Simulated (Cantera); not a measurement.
A perfectly stirred reactor is fed with 3.09 % C2H6, 20.4 % O2, 76.5 % N2, equivalence ratio 0.53, at 10.0 bar; it is adiabatic with a 498 K inlet, and is followed from long to short residence time, starting on the burning branch (τ in s: 0.11, 0.035, 0.011, 0.0035, 0.0011, 0.00035, 0.00011, 3.5e-05, 1.1e-05).

Detailed kinetics in Cantera: GRI-Mech 3.0 (53 species, 325 reactions).

One state of this run: T (K) = 1721; x C2H6 = 1.62e-6; x O2 = 0.0943; x H = 7.99e-7; x O = 1.86e-5; x CH2 = 2.90e-9; x H2 = 1.22e-5. x: mole fraction; the columns are a selection and need not sum to one.

Task: Which value of τ (s) does it belong to?
(A) 1.1e-5
(B) 0.035
(C) 0.0011
(D) 0.011

Result: B, 0.035
